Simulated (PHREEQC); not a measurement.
Part of a PHREEQC output (ion-association model, phreeqc.dat) (species under 1e-09 mol/kgw left out):

```
Initial solution 1.

-----------------------------Solution composition------------------------------

	Elements           Molality       Moles

	Fe(2)             5.600e-02   5.600e-02
	S(6)              1.660e-01   1.660e-01

----------------------------Description of solution----------------------------

                                       pH  =   1.084      Charge balance
                                       pe  =   4.000
    Specific Conductance (µS/cm,  25°C)  = 37582
                        Density (g/cm³)  =   1.01177
                               Volume (L)  =   1.00744
                        Activity of water  =   0.995
                 Ionic strength (mol/kgw)  =   2.397e-01
                       Mass of water (kg)  =   1.000e+00
                 Total alkalinity (eq/kg)  =  -2.200e-01
                       Temperature (°C)  =  25.00
                  Electrical balance (eq)  =   1.124e-11
 Percent error, 100*(Cat-|An|)/(Cat+|An|)  =   0.00
                               Iterations  =   9
                                  Total H  = 1.112324e+02
                                  Total O  = 5.617022e+01

----------------------------Distribution of species----------------------------

                                               Log       Log       Log    mole V
   Species          Molality    Activity  Molality  Activity     Gamma  cm³/mol

   H+              1.042e-01   8.234e-02    -0.982    -1.084    -0.102      0.00
   H2O             5.551e+01   9.949e-01     1.744    -0.002     0.000     18.07
Fe(2)         5.600e-02
   Fe+2            2.959e-02   9.180e-03    -1.529    -2.037    -0.508    -21.18
   FeSO4           1.489e-02   1.574e-02    -1.827    -1.803     0.024     18.97
   FeHSO4+         1.152e-02   8.518e-03    -1.939    -2.070    -0.131     (0)
S(6)          1.660e-01
   HSO4-           1.043e-01   7.717e-02    -0.982    -1.113    -0.131     40.69
   SO4-2           3.526e-02   9.640e-03    -1.453    -2.016    -0.563     16.24
   FeSO4           1.489e-02   1.574e-02    -1.827    -1.803     0.024     18.97
   FeHSO4+         1.152e-02   8.518e-03    -1.939    -2.070    -0.131     (0)

------------------------------Saturation indices-------------------------------

  Phase               SI** log IAP   log K(298 K,   1 atm)

  H2(g)           -10.22    -13.32   -3.10  H2
  H2O(g)           -1.51     -0.00    1.50  H2O
  Melanterite      -1.86     -4.07   -2.21  FeSO4:7H2O
  O2(g)           -62.85    -65.75   -2.89  O2

**For a gas, SI = log10(fugacity). Fugacity = pressure * phi / 1 atm.
  For ideal gases, phi = 1.
```

Q: What share of the Fe does its main species hold, and what mean charge does dissolved Fe carry?

A: Fe+2 holds 53 % of the Fe; over all its species the charge per Fe is 1.26.

Precipitation was switched off in this run. Species that the database lacks are ignored. Rows of some solids may be left out of the saturation table. The pe isn't typed and stays at its default of 4, so the indices of metals, sulfur and redox gases mean little. The printed conductance leaves out ions that have no diffusion coefficient in the database.
